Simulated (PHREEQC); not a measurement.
Part of a PHREEQC output (ion-association model, wateq4f.dat) (species under 1e-09 mol/kgw left out):

```
Initial solution 1.

-----------------------------Solution composition------------------------------

	Elements           Molality       Moles

	B                 2.520e-03   2.520e-03
	Cu(2)             1.260e-03   1.260e-03
	F                 1.008e-02   1.008e-02

----------------------------Description of solution----------------------------

                                       pH  =   3.050      Charge balance
                                       pe  =   4.000
                        Activity of water  =   1.000
                 Ionic strength (mol/kgw)  =   4.670e-03
                       Mass of water (kg)  =   1.000e+00
                 Total alkalinity (eq/kg)  =  -7.560e-03
                       Temperature (°C)  =  25.00
                  Electrical balance (eq)  =   1.948e-15
 Percent error, 100*(Cat-|An|)/(Cat+|An|)  =   0.00
                               Iterations  =  12
                                  Total H  = 1.110190e+02
                                  Total O  = 5.550952e+01

----------------------------Distribution of species----------------------------

                                               Log       Log       Log    mole V
   Species          Molality    Activity  Molality  Activity     Gamma  cm³/mol

   H+              9.531e-04   8.915e-04    -3.021    -3.050    -0.029      0.00
   H2O             5.551e+01   9.998e-01     1.744    -0.000     0.000     18.07
B             2.520e-03
   BF4-            1.246e-03   1.155e-03    -2.904    -2.937    -0.033     (0)
   H3BO3           9.569e-04   9.579e-04    -3.019    -3.019     0.000     (0)
   BF3OH-          1.985e-04   1.840e-04    -3.702    -3.735    -0.033     (0)
   BF2(OH)2-       1.175e-04   1.089e-04    -3.930    -3.963    -0.033     (0)
   BF(OH)3-        7.112e-07   6.592e-07    -6.148    -6.181    -0.033     (0)
Cu(2)         1.260e-03
   Cu+2            1.229e-03   9.259e-04    -2.911    -3.033    -0.123     (0)
   CuF+            3.134e-05   2.912e-05    -4.504    -4.536    -0.032     (0)
   CuOH+           1.118e-08   1.038e-08    -7.952    -7.984    -0.032     (0)
F             1.008e-02
   HF              2.309e-03   2.311e-03    -2.637    -2.636     0.000     (0)
   F-              1.862e-03   1.729e-03    -2.730    -2.762    -0.032     (0)
   BF4-            1.246e-03   1.155e-03    -2.904    -2.937    -0.033     (0)
   BF3OH-          1.985e-04   1.840e-04    -3.702    -3.735    -0.033     (0)
   BF2(OH)2-       1.175e-04   1.089e-04    -3.930    -3.963    -0.033     (0)
   CuF+            3.134e-05   2.912e-05    -4.504    -4.536    -0.032     (0)
   HF2-            1.651e-05   1.533e-05    -4.782    -4.814    -0.032     (0)
   H2F2            1.391e-05   1.392e-05    -4.857    -4.856     0.000     (0)
   BF(OH)3-        7.112e-07   6.592e-07    -6.148    -6.181    -0.033     (0)

------------------------------Saturation indices-------------------------------

  Phase               SI** log IAP   log K(298 K,   1 atm)

  Cu(OH)2          -5.57      3.07    8.64  Cu(OH)2
  CuF2             -7.94     -8.56   -0.62  CuF2
  CuF2:2H2O        -4.01     -8.56   -4.55  CuF2:2H2O
  H2(g)           -14.10    -17.25   -3.15  H2
  H2O(g)           -1.51     -0.00    1.51  H2O
  O2(g)           -54.99    -57.88   -2.89  O2
  Tenorite         -4.55      3.07    7.62  CuO

**For a gas, SI = log10(fugacity). Fugacity = pressure * phi / 1 atm.
  For ideal gases, phi = 1.
```

### Question
What share of the F does its main species hold, and what mean charge does dissolved F carry?

### Answer
BF4- holds 49 % of the F; over all its species the charge per F is -0.34.

Precipitation was switched off in this run. Real BF4- forms and hydrolyses slowly; the run takes it at equilibrium. Rows of some solids may be left out of the saturation table. The pe isn't typed and stays at its default of 4, so the indices of metals, sulfur and redox gases mean little.
